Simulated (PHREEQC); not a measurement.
Predominance of Cd at 25 °C: total Cd 0.001 mol/kgw, S(6) 0.026, in an inert sodium salt; pH is set by adding NaOH or an inert acid, and the ionic strength runs from 0.091 to 0.25 mol/kgw over the map. No CO2 enters from the air. The second axis is pe, inside the stability field of water, with full redox equilibrium. Solids allowed: Cd(OH)2, Greenockite, CdMetal. Others were left out.  Each point names the form that holds most of the Cd.

Computed with PHREEQC (ion-association model, wateq4f.dat).

Problem. Which form predominates at each of these points? (1) pH 11, pe 6 (Eh 0.35 V); (2) pH 9, pe -7 (Eh -0.41 V); (3) pH 7, pe 4 (Eh 0.24 V); (4) pH 1, pe 16 (Eh 0.95 V); (5) pH 4, pe -1 (Eh -0.06 V); (6) pH 10, pe -2 (Eh -0.12 V).

Solution. (1) Cd(OH)2 (solid); (2) Greenockite (solid); (3) Cd+2; (4) Cd+2; (5) Greenockite (solid); (6) Cd(OH)2 (solid).

Phases and species missing from the database can't appear, and slow reactions may keep a real system off this map.
